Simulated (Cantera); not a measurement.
Charge: 1 mol CHF3, 1.3 mol HCl, equilibrated at 3098.15 K and 1.33 mbar.

Method: chemical equilibrium by Gibbs-energy minimisation in Cantera with the NASA 1993 tables (ideal gas, pure condensed phases). Equilibrium is a limit: real reactors are often held back by kinetics, nucleation or transport.

```json
[
 {"species": "HF", "before": "0.211", "after": "0.520"},
 {"species": "HCl", "before": "0.00176", "after": "0.261"},
 {"species": "CF4", "before": "<1e-9", "after": "0.123"},
 {"species": "F", "before": "0.289", "after": "7.41e-9"},
 {"species": "H", "before": "0.180", "after": "<1e-9"},
 {"species": "C", "before": "0.0351", "after": "<1e-9"},
 {"species": "C3", "before": "0.0337", "after": "<1e-9"},
 {"species": "CF", "before": "0.0153", "after": "<1e-9"},
 {"species": "Cl2", "before": "5.18e-7", "after": "0.0847"},
 {"species": "Cl", "before": "0.222", "after": "0.00880"},
 {"species": "C2", "before": "0.00934", "after": "<1e-9"},
 {"species": "CClF3", "before": "<1e-9", "after": "0.00196"},
 {"species": "H2", "before": "0.000969", "after": "<1e-9"},
 {"species": "C2H", "before": "0.000407", "after": "<1e-9"},
 {"species": "C5", "before": "0.000115", "after": "<1e-9"},
 {"species": "C4", "before": "5.60e-5", "after": "<1e-9"},
 {"species": "C(graphite), mol", "before": "0", "after": "0.631"}
]
```
Gas species are given as mole fractions.

### Question
Name the change that produced these shifts.
A) HCl from 1.3 to 0.13 mol
B) pressure from 1.33 mbar to 23.0 Pa
C) temperature from 3098.15 K to 1075 K
D) HCl from 1.3 to 0.21 mol

### Answer
C, temperature from 3098.15 K to 1075 K. Gases not in the tables: C2F6 and larger saturated fluorocarbons
